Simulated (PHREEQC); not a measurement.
PHREEQC input (ion-association model, wateq4f.dat):

```
SOLUTION 1
  temp 25
  units mmol/kgw
  pH 7 charge
  As(3) 0.81
  Na 0.81
  Cl 13
END
```

Output (species under 1e-10 mol/kgw left out):

```
Initial solution 1.

-----------------------------Solution composition------------------------------

	Elements           Molality       Moles

	As(3)             8.100e-04   8.100e-04
	Cl                1.300e-02   1.300e-02
	Na                8.100e-04   8.100e-04

----------------------------Description of solution----------------------------

                                       pH  =   1.958      Charge balance
                                       pe  =   4.000
                        Activity of water  =   1.000
                 Ionic strength (mol/kgw)  =   1.300e-02
                       Mass of water (kg)  =   1.000e+00
                 Total alkalinity (eq/kg)  =  -1.219e-02
                       Temperature (°C)  =  25.00
                  Electrical balance (eq)  =   1.287e-11
 Percent error, 100*(Cat-|An|)/(Cat+|An|)  =   0.00
                               Iterations  =   9
                                  Total H  = 1.110271e+02
                                  Total O  = 5.550865e+01

----------------------------Distribution of species----------------------------

                                               Log       Log       Log    mole V
   Species          Molality    Activity  Molality  Activity     Gamma  cm³/mol

   H+              1.219e-02   1.102e-02    -1.914    -1.958    -0.043      0.00
   H2O             5.551e+01   9.995e-01     1.744    -0.000     0.000     18.07
As(3)         8.100e-04
   H3AsO3          8.050e-04   8.075e-04    -3.094    -3.093     0.001     (0)
   H4AsO3+         4.951e-06   4.410e-06    -5.305    -5.356    -0.050     (0)
Cl            1.300e-02
   Cl-             1.300e-02   1.155e-02    -1.886    -1.937    -0.051     (0)
Na            8.100e-04
   Na+             8.100e-04   7.226e-04    -3.092    -3.141    -0.050     (0)

------------------------------Saturation indices-------------------------------

  Phase               SI** log IAP   log K(298 K,   1 atm)

  Arsenolite       -4.81     -6.19   -1.38  As2O3
  As_native        -8.43    -20.97  -12.53  As
  Claudetite       -4.85     -6.19   -1.34  As2O3
  H2(g)           -11.92    -15.07   -3.15  H2
  H2O(g)           -1.51     -0.00    1.51  H2O
  Halite           -6.66     -5.08    1.58  NaCl
  O2(g)           -59.36    -62.25   -2.89  O2

**For a gas, SI = log10(fugacity). Fugacity = pressure * phi / 1 atm.
  For ideal gases, phi = 1.
```

No solid was allowed to form. Rows of some solids may be left out of the saturation table. The pe isn't typed and stays at its default of 4, so the indices of metals, sulfur and redox gases mean little.
